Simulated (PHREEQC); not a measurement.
Part of a PHREEQC output (ion-association model, wateq4f.dat) (species under 1e-09 mol/kgw left out):

```
Initial solution 1.

-----------------------------Solution composition------------------------------

	Elements           Molality       Moles

	C(4)              2.882e-02   2.882e-02  Equilibrium with CO2(g)
	Cl                6.000e-04   6.000e-04
	Li                6.000e-04   6.000e-04
	Rb                1.920e-04   1.920e-04
	S(6)              1.201e-01   1.201e-01

----------------------------Description of solution----------------------------

                                       pH  =   0.950      Charge balance
                                       pe  =   4.000
                        Activity of water  =   0.995
                 Ionic strength (mol/kgw)  =   1.597e-01
                       Mass of water (kg)  =   1.000e+00
                 Total alkalinity (eq/kg)  =  -2.400e-01
                       Total CO2 (mol/kg)  =   2.882e-02
                       Temperature (°C)  =  30.00
                  Electrical balance (eq)  =  -8.927e-11
 Percent error, 100*(Cat-|An|)/(Cat+|An|)  =  -0.00
                               Iterations  =  11
                                  Total H  = 1.112524e+02
                                  Total O  = 5.604423e+01

----------------------------Distribution of species----------------------------

                                               Log       Log       Log    mole V
   Species          Molality    Activity  Molality  Activity     Gamma  cm³/mol

   H+              1.394e-01   1.122e-01    -0.856    -0.950    -0.094      0.00
   H2O             5.551e+01   9.951e-01     1.744    -0.002     0.000     18.09
C(4)          2.882e-02
   CO2             2.881e-02   2.989e-02    -1.540    -1.524     0.016     (0)
   HCO3-           1.642e-07   1.245e-07    -6.785    -6.905    -0.120     (0)
Cl            6.000e-04
   Cl-             6.000e-04   4.363e-04    -3.222    -3.360    -0.138     (0)
Li            6.000e-04
   Li+             5.840e-04   4.483e-04    -3.234    -3.348    -0.115     (0)
   LiSO4-          1.595e-05   1.199e-05    -4.797    -4.921    -0.124     (0)
Rb            1.920e-04
   Rb+             1.920e-04   1.449e-04    -3.717    -3.839    -0.122     (0)
S(6)          1.201e-01
   HSO4-           1.006e-01   7.472e-02    -0.997    -1.127    -0.129     (0)
   SO4-2           1.948e-02   6.127e-03    -1.710    -2.213    -0.502     (0)
   LiSO4-          1.595e-05   1.199e-05    -4.797    -4.921    -0.124     (0)

------------------------------Saturation indices-------------------------------

  Phase               SI** log IAP   log K(303 K,   1 atm)

  CO2(g)           -0.00     -1.52   -1.52  CO2
  H2(g)            -9.90    -13.07   -3.17  H2
  H2O(g)           -1.38     -0.00    1.38  H2O
  O2(g)           -61.73    -64.66   -2.93  O2

**For a gas, SI = log10(fugacity). Fugacity = pressure * phi / 1 atm.
  For ideal gases, phi = 1.
```

Question: What share of the Li does its main species hold, and what mean charge does dissolved Li carry?

Answer: Li+ holds 97 % of the Li; over all its species the charge per Li is 0.95.

Precipitation was switched off in this run. Rows of some solids may be left out of the saturation table. The pe isn't typed and stays at its default of 4, so the indices of metals, sulfur and redox gases mean little.
